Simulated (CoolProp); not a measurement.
A single-stage vapour-compression cycle with R1234ze(E): evaporating at 245.15 K (dew point), condensing at 284.15 K (bubble point), superheat 0 K, subcooling 0 K, compressor efficiency 0.8, no pressure losses. Each further row changes one setting.

The numbers come from the reference Helmholtz-energy equation of state, Thol 2016 in CoolProp.

| case | cooling COP | pressure ratio | discharge temperature (K) | refrigerating effect (kJ/kg) | volumetric capacity (kJ/m³) |
|---|---|---|---|---|---|
| as stated | ___ | 4.74 | 293.2 | 150 | 582 |
| evaporating temperature 250.15 K | 5.07 | 3.76 | 291.5 | ___ | 740 |
| condensing temperature 279.15 K | 4.99 | ___ | ___ | 157 | 608 |
| subcooling 5 K | 4.42 | 4.74 | 293.2 | 157 | 608 |
| superheat 10 K | ___ | 4.74 | 303.7 | 158 | ___ |
| compressor efficiency 0.7 | ___ | 4.74 | ___ | 150 | 582 |

Problem. What belongs in the gaps?

Solution. 
- as stated, cooling COP: 4.23
- evaporating temperature 250.15 K, refrigerating effect (kJ/kg): 153
- condensing temperature 279.15 K, pressure ratio: 4.00
- condensing temperature 279.15 K, discharge temperature (K): 287.6
- superheat 10 K, cooling COP: 4.26
- superheat 10 K, volumetric capacity (kJ/m³): 587
- compressor efficiency 0.7, cooling COP: 3.70
- compressor efficiency 0.7, discharge temperature (K): 298.6
